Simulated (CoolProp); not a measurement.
A single-stage vapour-compression cycle with the fluid: evaporating at 247.15 K (dew point), condensing at 285.15 K (bubble point), superheat 8 K, subcooling 0 K, compressor efficiency 0.7, no pressure losses. The same conditions are run with several fluids, on thermodynamics alone (safety and materials aside).

Model: reference Helmholtz-energy equation of state of each fluid (R245fa: Akasaka 2015; CHF3 (R23): Penoncello 2003; R11: Jacobsen 1992; R115: Lemmon 2016; R143a: Lemmon and Jacobsen 2000; R1234ze(E): Thol 2016), in CoolProp.

**Question.** Rank R245fa, CHF3 (R23), R11, R115, R143a, R1234ze(E) by cooling COP, highest first.

**Answer.** R11 (4.06), R245fa (3.97), R1234ze(E) (3.87), R143a (3.73), R115 (3.64), CHF3 (R23) (3.03)

```tsv
fluid	pressure ratio	discharge temperature (K)	refrigerating effect (kJ/kg)	volumetric capacity (kJ/m³)
R245fa	6.40	310.3	176	157
CHF3 (R23)	2.96	327.4	126	5790
R11	5.72	330.0	170	127
R115	3.59	296.9	87.3	1190
R143a	3.52	312.2	163	1760
R1234ze(E)	4.47	307.3	156	640
```
